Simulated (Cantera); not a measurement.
A Cantera script and what it prints.

```python
import numpy as np
import cantera as ct

gas_names = [...]  # 113 gases of nasa_gas.yaml made of C, F, H, Si
cond_names = """
    C(gr) C6H6(L) C7H8(L) C8H18(L),n-octa Si(cr) Si(L) SiC(b)
""".split()


# ... load() reads the species with a 1 bar reference pressure and builds the phases ...
atoms = {
    'SiF4': {'Si': 1, 'F': 4},
    'C2H4': {'C': 2, 'H': 4},
    'H2': {'H': 2},
}
top_T = {'C(gr)': 4500, 'SiC(b)': 3050}  # K; cautious upper limits of use, not melting points


# ... equilibrate(T, P, feed) seeds the gas with the atoms and calls Mixture.equilibrate('TP', solver="vcs", rtol=1e-11, max_steps=5000) ...
results = []
P = 133.322  # Pa
for T in [1700, 1750, 1800, 1850, 1900, 1950, 2000, 2050, 2100, 2150, 2200]:
    for m in [11, 16, 23, 34, 50, 73, 110]:
        feed = {'SiF4': 1, 'C2H4': 0.22, 'H2': m}  # mol
        mix = equilibrate(T, P, feed)
        results.append((T, P, feed, dict(zip(mix.species_names, mix.species_moles))))

for T, P, feed, n in results:
    print(f"{T:7g} {feed['H2']:10.4g}  " + (" + ".join(c for c in cond_names if n.get(c, 0) > 1e-12) or "gas only"))
```

Output:

```
   1700         11  C(gr) + SiC(b)
   1700         16  C(gr) + SiC(b)
   1700         23  C(gr) + SiC(b)
   1700         34  C(gr) + SiC(b)
   1700         50  C(gr) + SiC(b)
   1700         73  SiC(b)
   1700        110  SiC(b)
   1750         11  C(gr)
   1750         16  C(gr) + SiC(b)
   1750         23  C(gr) + SiC(b)
   1750         34  C(gr) + SiC(b)
   1750         50  C(gr) + SiC(b)
   1750         73  SiC(b)
   1750        110  SiC(b)
   1800         11  C(gr)
   1800         16  C(gr) + SiC(b)
   1800         23  C(gr) + SiC(b)
   1800         34  C(gr) + SiC(b)
   1800         50  C(gr) + SiC(b)
   1800         73  SiC(b)
   1800        110  SiC(b)
   1850         11  C(gr)
   1850         16  C(gr) + SiC(b)
   1850         23  C(gr) + SiC(b)
   1850         34  C(gr) + SiC(b)
   1850         50  C(gr) + SiC(b)
   1850         73  SiC(b)
   1850        110  SiC(b)
   1900         11  C(gr)
   1900         16  C(gr)
   1900         23  C(gr) + SiC(b)
   1900         34  C(gr) + SiC(b)
   1900         50  C(gr) + SiC(b)
   1900         73  SiC(b)
   1900        110  SiC(b)
   1950         11  C(gr)
   1950         16  C(gr)
   1950         23  C(gr) + SiC(b)
   1950         34  C(gr) + SiC(b)
   1950         50  C(gr) + SiC(b)
   1950         73  SiC(b)
   1950        110  SiC(b)
   2000         11  C(gr)
   2000         16  C(gr)
   2000         23  C(gr) + SiC(b)
   2000         34  C(gr) + SiC(b)
   2000         50  C(gr) + SiC(b)
   2000         73  C(gr) + SiC(b)
   2000        110  SiC(b)
   2050         11  C(gr)
   2050         16  C(gr)
   2050         23  C(gr)
   2050         34  C(gr)
   2050         50  C(gr) + SiC(b)
   2050         73  C(gr) + SiC(b)
   2050        110  C(gr)
   2100         11  C(gr)
   2100         16  C(gr)
   2100         23  C(gr)
   2100         34  C(gr)
   2100         50  C(gr)
   2100         73  C(gr)
   2100        110  C(gr)
   2150         11  C(gr)
   2150         16  C(gr)
   2150         23  C(gr)
   2150         34  C(gr)
   2150         50  C(gr)
   2150         73  C(gr)
   2150        110  gas only
   2200         11  C(gr)
   2200         16  C(gr)
   2200         23  C(gr)
   2200         34  C(gr)
   2200         50  C(gr)
   2200         73  gas only
   2200        110  gas only
```

Cantera equilibrium calculation (NASA polynomials, part measured and part estimated; ideal gas, pure solids and liquids). The tables' values for SiF2, SiF3 are old estimates.
